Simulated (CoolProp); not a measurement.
CF3OCH3 (HFE-143m) along the isobar 50.6 bar: Z from the reference equation and from simpler models built on Tc = 377.9 K, pc = 36.45 bar, ω = 0.289; each cubic takes its own stable root.

Values from CoolProp's reference Helmholtz-energy equation of state, Akasaka 2012.

```json
[
 {"T (K)": "265.8", "phase": "liquid", "reference": "0.1897"},
 {"T (K)": "279.8", "phase": "liquid", "reference": "0.1861"},
 {"T (K)": "293.8", "phase": "liquid", "reference": "0.1835"},
 {"T (K)": "307.8", "phase": "liquid", "reference": "0.1821"},
 {"T (K)": "321.9", "phase": "liquid", "reference": "0.1820"},
 {"T (K)": "335.9", "phase": "liquid", "reference": "0.1836"},
 {"T (K)": "349.9", "phase": "liquid", "reference": "0.1875"},
 {"T (K)": "363.9", "phase": "liquid", "reference": "0.1956"},
 {"T (K)": "377.9", "phase": "liquid", "reference": "0.2127"},
 {"T (K)": "392", "phase": "supercritical", "reference": "0.2743"},
 {"T (K)": "406", "phase": "supercritical", "reference": "0.4520"},
 {"T (K)": "420", "phase": "supercritical", "reference": "0.5653"}
]
```

Question: How far does each simpler model (van der Waals, Redlich-Kwong, Soave-Redlich-Kwong) lie from the reference over these 12 states: mean and median of the absolute difference, and the worst?

Answer: 
- van der Waals: mean 55.5 %, median 67.8 %, worst +74.9 % at 265.8 K and 50.6 bar
- Redlich-Kwong: mean 21.1 %, median 24.0 %, worst +29.5 % at 377.9 K and 50.6 bar
- Soave-Redlich-Kwong: mean 20.3 %, median 19.6 %, worst +29.5 % at 377.9 K and 50.6 bar
